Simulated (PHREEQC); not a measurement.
PHREEQC input (ion-association model, phreeqc.dat):

```
SOLUTION 1
  temp 25
  units mmol/kgw
  pH 7 charge
  N(5) 6.61
  Cu(2) 3.1
END
```

Output (species under 1e-12 mol/kgw left out):

```
Initial solution 1.

-----------------------------Solution composition------------------------------

	Elements           Molality       Moles

	Cu(2)             3.100e-03   3.100e-03
	N(5)              6.610e-03   6.610e-03

----------------------------Description of solution----------------------------

                                       pH  =   3.426      Charge balance
                                       pe  =   4.000
    Specific Conductance (µS/cm,  25°C)  = 870
                        Density (g/cm³)  =   0.99754
                               Volume (L)  =   1.00308
                        Activity of water  =   1.000
                 Ionic strength (mol/kgw)  =   9.710e-03
                       Mass of water (kg)  =   1.000e+00
                 Total alkalinity (eq/kg)  =  -4.100e-04
                       Temperature (°C)  =  25.00
                  Electrical balance (eq)  =   2.048e-12
 Percent error, 100*(Cat-|An|)/(Cat+|An|)  =   0.00
                               Iterations  =  11
                                  Total H  = 1.110128e+02
                                  Total O  = 5.552605e+01

----------------------------Distribution of species----------------------------

                                               Log       Log       Log    mole V
   Species          Molality    Activity  Molality  Activity     Gamma  cm³/mol

   H+              4.101e-04   3.749e-04    -3.387    -3.426    -0.039      0.00
   OH-             2.995e-11   2.699e-11   -10.524   -10.569    -0.045     -4.03
   H2O             5.551e+01   9.998e-01     1.744    -0.000     0.000     18.07
Cu(2)         3.100e-03
   Cu+2            3.100e-03   2.104e-03    -2.509    -2.677    -0.168    -26.41
   CuOH+           6.216e-08   5.611e-08    -7.206    -7.251    -0.044     (0)
   Cu2(OH)2+2      2.071e-09   1.377e-09    -8.684    -8.861    -0.177     (0)
   Cu(OH)2         3.119e-10   3.126e-10    -9.506    -9.505     0.001     (0)
N(5)          6.610e-03
   NO3-            6.610e-03   5.948e-03    -2.180    -2.226    -0.046     29.55

------------------------------Saturation indices-------------------------------

  Phase               SI** log IAP   log K(298 K,   1 atm)

  H2(g)           -14.90    -18.00   -3.10  H2
  H2O(g)           -1.50     -0.00    1.50  H2O
  O2(g)           -53.48    -56.38   -2.89  O2

**For a gas, SI = log10(fugacity). Fugacity = pressure * phi / 1 atm.
  For ideal gases, phi = 1.
```

Precipitation was switched off in this run. Rows of some solids may be left out of the saturation table. The pe isn't typed and stays at its default of 4, so the indices of metals, sulfur and redox gases mean little.
